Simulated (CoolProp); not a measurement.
The fluid at 298.15 K and 2.85 MPa flows at 0.093 m/s in a round tube of 50 mm bore and 0.25 µm roughness, fully developed (64/Re and Nu = 3.66 if laminar; Colebrook and Gnielinski if turbulent). The same conditions are run with several fluids, on thermodynamics alone (safety and materials aside).

Model: reference Helmholtz-energy equation of state of each fluid (ammonia: Gao 2020; R142b: Lemmon 2006; R1234yf: Lemmon 2022; p-xylene: Zhou 2012; m-xylene: Zhou 2012), in CoolProp.

Q: Rank ammonia, R142b, R1234yf, p-xylene, m-xylene by Reynolds number, highest first.

A: R1234yf (33500), R142b (21800), ammonia (21100), m-xylene (6740), p-xylene (6440)

```json
[
 {"fluid": "ammonia", "Darcy friction factor": "0.0256", "pressure drop (Pa/m)": "1.34", "heat-transfer coefficient (W/(m² K))": "717", "mass flow (kg/h)": "398"},
 {"fluid": "R142b", "Darcy friction factor": "0.0253", "pressure drop (Pa/m)": "2.46", "heat-transfer coefficient (W/(m² K))": "204", "mass flow (kg/h)": "736"},
 {"fluid": "R1234yf", "Darcy friction factor": "0.0229", "pressure drop (Pa/m)": "2.19", "heat-transfer coefficient (W/(m² K))": "217", "mass flow (kg/h)": "728"},
 {"fluid": "p-xylene", "Darcy friction factor": "0.0348", "pressure drop (Pa/m)": "2.59", "heat-transfer coefficient (W/(m² K))": "140", "mass flow (kg/h)": "565"},
 {"fluid": "m-xylene", "Darcy friction factor": "0.0344", "pressure drop (Pa/m)": "2.56", "heat-transfer coefficient (W/(m² K))": "146", "mass flow (kg/h)": "567"}
]
```

Transport values come from each fluid's own correlations; those of R142b, R1234yf are estimates that may be off by 10 % or more.
